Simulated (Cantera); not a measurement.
Predominance diagram of Sr at 1077 °C against the partial pressures of O2 and F2 (log10, bar). Source: NASA polynomial tables (part measured, part estimated), evaluated in Cantera. Candidates: Sr(l), SrF2(s), SrO(s). Only these pure phases compete in this equilibrium. Not in the tables: the peroxide, oxide halides.

```
log p(F2) \ log p(O2)
        columns: -17, -16.3, -15.5, -14.8, -14, -13.3, -12.6, -11.8, -11.1, -10.3, -9.6, -8.9, -8.1, -7.4, -6.7, -5.9, -5.2, -4.4, -3.7, -3, -2.2, -1.5, -0.7, 0
      0  A A A A A A A A A A A A A A A A A A A A A A A A
     -2  A A A A A A A A A A A A A A A A A A A A A A A A
     -4  A A A A A A A A A A A A A A A A A A A A A A A A
     -6  A A A A A A A A A A A A A A A A A A A A A A A A
     -8  A A A A A A A A A A A A A A A A A A A A A A A A
    -10  A A A A A A A A A A A A A A A A A A A A A A A A
    -12  A A A A A A A A A A A A A A A A A A A A A A A A
    -14  A A A A A A A A A A A A A A A A A A A A A A A A
    -16  A A A A A A A A A A A A A A A A A A A A A A A A
    -18  A A A A A A A A A A A A A A A A A A A A A A A A
    -20  A A A A A A A A A A A A A A A A A A A A A A A A
    -22  A A A A A A A A A A A A A A A A A A A A B B B B
    -24  A A A A A A A A A A A A A A A B B B B B B B B B
    -26  A A A A A A A A A B B B B B B B B B B B B B B B
```

A: SrF2(s); B: SrO(s).
